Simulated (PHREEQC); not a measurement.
Dissolve 0.014 mol SrCl2 and 0.0027 mol Na2SO4 per kg of water at 25 °C. Closed to the air; pH follows from the charge balance.

All values are PHREEQC results (ion-association model, wateq4f.dat), not measurements.

Each row changes one thing in this solution. No solid was allowed to form.

```json
[
 {"case": "as made", "ionic strength (mol/kgw)": "0.0461", "Sr+2 (mol/kgw)": "0.0130", "SO4-2 (mol/kgw)": "0.00170", "SrSO4 (mol/kgw)": "0.000979", "NaSO4- (mol/kgw)": "2.15e-5", "HSO4- (mol/kgw)": "9.46e-9", "SI of Celestite (SrSO4)": "+1.34", "SI of Halite (NaCl)": "-5.57"},
 {"case": "Na2SO4 from 0.0027 to 0.00135 mol/kgw", "ionic strength (mol/kgw)": "0.0440", "Sr+2 (mol/kgw)": "0.0135", "SO4-2 (mol/kgw)": "0.000834", "SrSO4 (mol/kgw)": "0.000510", "NaSO4- (mol/kgw)": "5.36e-6", "HSO4- (mol/kgw)": "4.78e-9", "SI of Celestite (SrSO4)": "+1.05", "SI of Halite (NaCl)": "-5.87"},
 {"case": "diluted 5-fold with water", "ionic strength (mol/kgw)": "0.00960", "Sr+2 (mol/kgw)": "0.00270", "SO4-2 (mol/kgw)": "0.000435", "SrSO4 (mol/kgw)": "0.000104", "NaSO4- (mol/kgw)": "…", "HSO4- (mol/kgw)": "3.14e-9", "SI of Celestite (SrSO4)": "+0.36", "SI of Halite (NaCl)": "-6.89"},
 {"case": "Na2SO4 from 0.0027 to 0.00054 mol/kgw", "ionic strength (mol/kgw)": "…", "Sr+2 (mol/kgw)": "0.0138", "SO4-2 (mol/kgw)": "0.000330", "SrSO4 (mol/kgw)": "…", "NaSO4- (mol/kgw)": "8.55e-7", "HSO4- (mol/kgw)": "1.92e-9", "SI of Celestite (SrSO4)": "+0.67", "SI of Halite (NaCl)": "-6.27"},
 {"case": "diluted 10-fold with water", "ionic strength (mol/kgw)": "0.00487", "Sr+2 (mol/kgw)": "0.00136", "SO4-2 (mol/kgw)": "0.000235", "SrSO4 (mol/kgw)": "3.47e-5", "NaSO4- (mol/kgw)": "4.72e-7", "HSO4- (mol/kgw)": "1.83e-9", "SI of Celestite (SrSO4)": "-0.12", "SI of Halite (NaCl)": "…"}
]
```

### Question
Fill in the missing entries.

### Answer

- diluted 5-fold with water, NaSO4- (mol/kgw): 1.58e-6
- Na2SO4 from 0.0027 to 0.00054 mol/kgw, ionic strength (mol/kgw): 0.0428
- Na2SO4 from 0.0027 to 0.00054 mol/kgw, SrSO4 (mol/kgw): 0.000209
- diluted 10-fold with water, SI of Halite (NaCl): -7.47

Species that the database lacks are ignored. Some of these states are supersaturated (in Celestite, for instance).
